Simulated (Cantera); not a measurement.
Standard-state values (1 bar) from the NASA 1993 polynomials, evaluated with Cantera. Values are per mole of reaction as written; species without (g) are pure solids or liquids, kept so even where they would boil at 1 bar. ZrN: taken at fixed stoichiometry.

Problem. Between 300 and 2850 K, where is each reaction favourable under standard conditions?
- ZrN + 6 OH(g) → ZrO2 + 3 H2O(g) + NO(g)
- 3 ZrO2(g) → 2 O3(g) + 3 Zr

Solution. 
- ZrN + 6 OH(g) → ZrO2 + 3 H2O(g) + NO(g): ΔG° is -1508 kJ at 300 K and -662 kJ at 2850 K; it stays negative (K > 1). ΔH° is -1611 kJ and ΔS° -333 J/K at 2850 K.
- 3 ZrO2(g) → 2 O3(g) + 3 Zr: ΔG° is 1210 kJ at 300 K and 1636 kJ at 2850 K; it stays positive (K < 1). ΔH° is 1365 kJ and ΔS° -95 J/K at 2850 K.
